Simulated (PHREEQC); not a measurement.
Part of a PHREEQC output (ion-association model, phreeqc.dat) (species under 1e-09 mol/kgw left out):

```
Initial solution 1.

-----------------------------Solution composition------------------------------

	Elements           Molality       Moles

	Cl                5.200e-05   5.200e-05
	N(-3)             2.200e-02   2.200e-02
	Na                5.200e-05   5.200e-05
	S(-2)             2.200e-02   2.200e-02

----------------------------Description of solution----------------------------

                                       pH  =   8.094      Charge balance
                                       pe  =   4.000
    Specific Conductance (µS/cm,  25°C)  = 2629
                        Density (g/cm³)  =   0.99729
                               Volume (L)  =   1.00385
                        Activity of water  =   0.999
                 Ionic strength (mol/kgw)  =   2.080e-02
                       Mass of water (kg)  =   1.000e+00
                 Total alkalinity (eq/kg)  =   2.200e-02
                       Temperature (°C)  =  25.00
                  Electrical balance (eq)  =  -2.749e-12
 Percent error, 100*(Cat-|An|)/(Cat+|An|)  =  -0.00
                               Iterations  =   5
                                  Total H  = 1.111224e+02
                                  Total O  = 5.550622e+01

----------------------------Distribution of species----------------------------

                                               Log       Log       Log    mole V
   Species          Molality    Activity  Molality  Activity     Gamma  cm³/mol

   OH-             1.452e-06   1.256e-06    -5.838    -5.901    -0.063     -3.98
   H+              9.071e-09   8.055e-09    -8.042    -8.094    -0.052      0.00
   H2O             5.551e+01   9.993e-01     1.744    -0.000     0.000     18.07
Cl            5.200e-05
   Cl-             5.200e-05   4.504e-05    -4.284    -4.346    -0.062     18.18
N(-3)         2.200e-02
   NH4+            2.074e-02   1.783e-02    -1.683    -1.749    -0.066     18.06
   NH3             1.255e-03   1.261e-03    -2.901    -2.899     0.002     24.42
Na            5.200e-05
   Na+             5.200e-05   4.530e-05    -4.284    -4.344    -0.060     -1.32
S(-2)         2.200e-02
   HS-             2.074e-02   1.794e-02    -1.683    -1.746    -0.063     20.71
   H2S             1.257e-03   1.263e-03    -2.901    -2.898     0.002     37.16
   S-2             4.651e-07   2.690e-07    -6.332    -6.570    -0.238     (0)

------------------------------Saturation indices-------------------------------

  Phase               SI** log IAP   log K(298 K,   1 atm)

  H2(g)           -24.24    -27.34   -3.10  H2
  H2O(g)           -1.50     -0.00    1.50  H2O
  H2S(g)           -1.85     -9.84   -7.99  H2S
  Halite          -10.26     -8.69    1.57  NaCl
  NH3(g)           -4.70     -2.90    1.80  NH3
  O2(g)           -34.81    -37.70   -2.89  O2
  Sulfur           16.41     21.29    4.88  S

**For a gas, SI = log10(fugacity). Fugacity = pressure * phi / 1 atm.
  For ideal gases, phi = 1.
```

Task: What share of the N does its main species hold, and what mean charge does dissolved N carry?

Result: NH4+ holds 94 % of the N; over all its species the charge per N is 0.94.

Precipitation was switched off in this run. Rows of some solids may be left out of the saturation table. The pe isn't typed and stays at its default of 4, so the indices of metals, sulfur and redox gases mean little.
